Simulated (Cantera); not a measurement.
Input: 1 mol TiN, 0.53 mol N2, at 1450 K and 100 Torr.

These are equilibrium values from Cantera (NASA tables, ideal gas, pure condensed phases), not measurements of a reactor. Candidate condensed phases: Ti, TiN; 3 gas species. TiN: taken at fixed stoichiometry. The numbers say what is thermodynamically allowed, not how fast it happens.

Base state: N2 1.00 (mole fractions); condensed: TiN(s).

Question: What changes in the equilibrium state with this change: temperature from 1450 K to 2900 K?

Answer: 
| species | before | after |
|---|---|---|
| N2 | 1.00 | 0.944 |
| Ti | <1e-9 | 0.0562 |
| N | <1e-9 | 1.90e-5 |
| TiN(s), mol | 1.00 | 0.967 |

Question: What changes in the equilibrium state with this change: TiN replaced by Al2O3?

Answer: 
```json
[
 {"species": "N2", "before": "1.00", "after": "1.00"},
 {"species": "TiN(s), mol", "before": "1.00", "after": "0"},
 {"species": "Al2O3(s), mol", "before": "0", "after": "1.00"}
]
```
Further candidate phases: Al, AlN, Al2O3.

Question: What changes in the equilibrium state with this change: TiN replaced by MgO?

Answer: 
```tsv
species	before	after
N2	1.00	1.00
TiN(s), mol	1.00	0
MgO(s), mol	0	1.00
```
Further candidate phases: Mg, MgO.
